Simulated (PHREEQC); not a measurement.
Solution (20 °C): 0.003 mol NaAlO2 per kg of water. Closed to the air; pH follows from the charge balance.

The numbers come from PHREEQC with the ion-association model, phreeqc.dat.

### Question
Give the saturation index SI = log(IAP/K) of Gibbsite (Al(OH)3), Al(OH)3(a) (Al(OH)3), before anything precipitates. Which could form?

### Answer
Gibbsite +3.57; Al(OH)3(a) +0.83. Supersaturated: Gibbsite, Al(OH)3(a). (pH 8.68.)

A positive SI says that a solid can form, not how fast.
